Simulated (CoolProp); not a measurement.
The fluid at 298.15 K and 0.149 MPa flows at 10 m/s in a round tube of 2 mm bore and 0.25 µm roughness, fully developed (64/Re and Nu = 3.66 if laminar; Colebrook and Gnielinski if turbulent). The same conditions are run with several fluids, on thermodynamics alone (safety and materials aside).

Values from CoolProp's reference Helmholtz-energy equation of state of each fluid (R1234yf: Lemmon 2022; dry air: Lemmon 2000; propylene: Lemmon 2013; nitrogen: Span 2000). Blends and air are pseudo-pure fits.

```json
[
 {"fluid": "R1234yf", "Reynolds number": "11400", "Darcy friction factor": "?", "pressure drop (Pa/m)": "5320", "heat-transfer coefficient (W/(m² K))": "245", "mass flow (kg/h)": "0.801"},
 {"fluid": "dry air", "Reynolds number": "1890", "Darcy friction factor": "?", "pressure drop (Pa/m)": "1480", "heat-transfer coefficient (W/(m² K))": "?", "mass flow (kg/h)": "0.197"},
 {"fluid": "propylene", "Reynolds number": "6040", "Darcy friction factor": "0.0356", "pressure drop (Pa/m)": "2300", "heat-transfer coefficient (W/(m² K))": "172", "mass flow (kg/h)": "0.292"},
 {"fluid": "nitrogen", "Reynolds number": "1890", "Darcy friction factor": "0.0338", "pressure drop (Pa/m)": "1420", "heat-transfer coefficient (W/(m² K))": "?", "mass flow (kg/h)": "0.190"}
]
```

Task: Fill in the missing entries.

Result: 
- R1234yf, Darcy friction factor: 0.0300
- dry air, Darcy friction factor: 0.0339
- dry air, heat-transfer coefficient (W/(m² K)): 48.1
- nitrogen, heat-transfer coefficient (W/(m² K)): 47.3

Transport values come from each fluid's own correlations; those of R1234yf, propylene are estimates that may be off by 10 % or more.
